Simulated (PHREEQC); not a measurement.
PHREEQC input (ion-association model, phreeqc.dat):

```
SOLUTION 1
  temp 18
  units mmol/kgw
  pH 7 charge
  N(5) 76
  Cu(2) 38
  Cl 30
  Na 19
END
```

Output (species under 1e-12 mol/kgw left out):

```
Initial solution 1.

-----------------------------Solution composition------------------------------

	Elements           Molality       Moles

	Cl                3.000e-02   3.000e-02
	Cu(2)             3.800e-02   3.800e-02
	N(5)              7.600e-02   7.600e-02
	Na                1.900e-02   1.900e-02

----------------------------Description of solution----------------------------

                                       pH  =   2.049      Charge balance
                                       pe  =   4.000
    Specific Conductance (µS/cm,  18°C)  = 10855
                        Density (g/cm³)  =   1.00546
                               Volume (L)  =   1.00316
                        Activity of water  =   0.997
                 Ionic strength (mol/kgw)  =   1.425e-01
                       Mass of water (kg)  =   1.000e+00
                 Total alkalinity (eq/kg)  =  -1.100e-02
                       Temperature (°C)  =  18.00
                  Electrical balance (eq)  =   5.093e-15
 Percent error, 100*(Cat-|An|)/(Cat+|An|)  =   0.00
                               Iterations  =   8
                                  Total H  = 1.110234e+02
                                  Total O  = 5.573422e+01

----------------------------Distribution of species----------------------------

                                               Log       Log       Log    mole V
   Species          Molality    Activity  Molality  Activity     Gamma  cm³/mol

   H+              1.100e-02   8.939e-03    -1.959    -2.049    -0.090      0.00
   H2O             5.551e+01   9.971e-01     1.744    -0.001     0.000     18.04
Cl            3.000e-02
   Cl-             2.924e-02   2.173e-02    -1.534    -1.663    -0.129     18.13
   CuCl+           7.514e-04   5.604e-04    -3.124    -3.251    -0.127      3.01
   CuCl2           5.856e-06   6.052e-06    -5.232    -5.218     0.014     22.02
   CuCl3-          5.509e-10   4.109e-10    -9.259    -9.386    -0.127     (0)
Cu(2)         3.800e-02
   Cu+2            3.724e-02   1.361e-02    -1.429    -1.866    -0.437    -25.85
   CuCl+           7.514e-04   5.604e-04    -3.124    -3.251    -0.127      3.01
   CuCl2           5.856e-06   6.052e-06    -5.232    -5.218     0.014     22.02
   CuOH+           2.036e-08   1.518e-08    -7.691    -7.819    -0.127     (0)
   CuCl3-          5.509e-10   4.109e-10    -9.259    -9.386    -0.127     (0)
   Cu2(OH)2+2      1.449e-10   4.952e-11    -9.839   -10.305    -0.466     (0)
   Cu(OH)2         3.424e-12   3.538e-12   -11.465   -11.451     0.014     (0)
N(5)          7.600e-02
   NO3-            7.600e-02   5.521e-02    -1.119    -1.258    -0.139     29.08
Na            1.900e-02
   Na+             1.900e-02   1.459e-02    -1.721    -1.836    -0.115     -1.41

------------------------------Saturation indices-------------------------------

  Phase               SI** log IAP   log K(291 K,   1 atm)

  H2(g)           -12.13    -15.22   -3.08  H2
  H2O(g)           -1.69     -0.00    1.69  H2O
  Halite           -5.06     -3.50    1.56  NaCl
  O2(g)           -61.43    -64.26   -2.84  O2

**For a gas, SI = log10(fugacity). Fugacity = pressure * phi / 1 atm.
  For ideal gases, phi = 1.
```

This is a speciation only: nothing precipitates in the calculation. Species that the database lacks are ignored. Rows of some solids may be left out of the saturation table. The pe isn't typed and stays at its default of 4, so the indices of metals, sulfur and redox gases mean little. Solids whose constants lack an enthalpy keep their 25 °C log K in the table.
